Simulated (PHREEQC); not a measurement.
PHREEQC input (ion-association model, phreeqc.dat):

```
SOLUTION 1
  temp 25
  units mol/kgw
  pH 7 charge
  S(6) 0.139
  Fe(2) 0.12
  Cl 0.0144
  Cu(2) 0.0072
  Na 0.019
END
```

Output (species under 1e-12 mol/kgw left out):

```
Initial solution 1.

-----------------------------Solution composition------------------------------

	Elements           Molality       Moles

	Cl                1.440e-02   1.440e-02
	Cu(2)             7.200e-03   7.200e-03
	Fe(2)             1.200e-01   1.200e-01
	Na                1.900e-02   1.900e-02
	S(6)              1.390e-01   1.390e-01

----------------------------Description of solution----------------------------

                                       pH  =   2.329      Charge balance
                                       pe  =   4.000
    Specific Conductance (µS/cm,  25°C)  = 13970
                        Density (g/cm³)  =   1.01701
                               Volume (L)  =   1.00439
                        Activity of water  =   0.996
                 Ionic strength (mol/kgw)  =   2.979e-01
                       Mass of water (kg)  =   1.000e+00
                 Total alkalinity (eq/kg)  =  -1.900e-02
                       Temperature (°C)  =  25.00
                  Electrical balance (eq)  =  -3.028e-12
 Percent error, 100*(Cat-|An|)/(Cat+|An|)  =  -0.00
                               Iterations  =  11
                                  Total H  = 1.110314e+02
                                  Total O  = 5.606222e+01

----------------------------Distribution of species----------------------------

                                               Log       Log       Log    mole V
   Species          Molality    Activity  Molality  Activity     Gamma  cm³/mol

   H+              5.990e-03   4.687e-03    -2.223    -2.329    -0.107      0.00
   OH-             3.188e-12   2.150e-12   -11.496   -11.667    -0.171     -3.30
   H2O             5.551e+01   9.958e-01     1.744    -0.002     0.000     18.07
Cl            1.440e-02
   Cl-             1.402e-02   9.621e-03    -1.853    -2.017    -0.164     18.55
   FeCl+           3.381e-04   2.481e-04    -3.471    -3.605    -0.135     (0)
   CuCl+           4.020e-05   2.767e-05    -4.396    -4.558    -0.162      1.31
   CuCl2           1.335e-07   1.430e-07    -6.874    -6.845     0.030     31.02
   CuCl3-          7.090e-12   4.881e-12   -11.149   -11.311    -0.162     (0)
Cu(2)         7.200e-03
   Cu+2            3.675e-03   1.069e-03    -2.435    -2.971    -0.536    -25.63
   CuSO4           3.485e-03   3.732e-03    -2.458    -2.428     0.030     13.09
   CuCl+           4.020e-05   2.767e-05    -4.396    -4.558    -0.162      1.31
   CuCl2           1.335e-07   1.430e-07    -6.874    -6.845     0.030     31.02
   CuOH+           3.298e-09   2.270e-09    -8.482    -8.644    -0.162     (0)
   Cu2(OH)2+2      7.785e-12   2.256e-12   -11.109   -11.647    -0.538     (0)
   CuCl3-          7.090e-12   4.881e-12   -11.149   -11.311    -0.162     (0)
Fe(2)         1.200e-01
   Fe+2            6.423e-02   1.868e-02    -1.192    -1.729    -0.536    -21.10
   FeSO4           5.304e-02   5.681e-02    -1.275    -1.246     0.030     18.97
   FeHSO4+         2.386e-03   1.750e-03    -2.622    -2.757    -0.135     (0)
   FeCl+           3.381e-04   2.481e-04    -3.471    -3.605    -0.135     (0)
   FeOH+           1.759e-09   1.255e-09    -8.755    -8.901    -0.147     (0)
Na            1.900e-02
   Na+             1.748e-02   1.277e-02    -1.757    -1.894    -0.136     -0.82
   NaSO4-          1.516e-03   1.095e-03    -2.819    -2.961    -0.141     18.51
S(6)          1.390e-01
   SO4-2           6.795e-02   1.710e-02    -1.168    -1.767    -0.599     16.45
   FeSO4           5.304e-02   5.681e-02    -1.275    -1.246     0.030     18.97
   HSO4-           1.062e-02   7.795e-03    -1.974    -2.108    -0.135     40.74
   CuSO4           3.485e-03   3.732e-03    -2.458    -2.428     0.030     13.09
   FeHSO4+         2.386e-03   1.750e-03    -2.622    -2.757    -0.135     (0)
   NaSO4-          1.516e-03   1.095e-03    -2.819    -2.961    -0.141     18.51

------------------------------Saturation indices-------------------------------

  Phase               SI** log IAP   log K(298 K,   1 atm)

  H2(g)           -12.71    -15.81   -3.10  H2
  H2O(g)           -1.50     -0.00    1.50  H2O
  Halite           -5.48     -3.91    1.57  NaCl
  Melanterite      -1.30     -3.51   -2.21  FeSO4:7H2O
  O2(g)           -57.87    -60.77   -2.89  O2

**For a gas, SI = log10(fugacity). Fugacity = pressure * phi / 1 atm.
  For ideal gases, phi = 1.
```

No solid was allowed to form. Rows of some solids may be left out of the saturation table. The pe isn't typed and stays at its default of 4, so the indices of metals, sulfur and redox gases mean little.
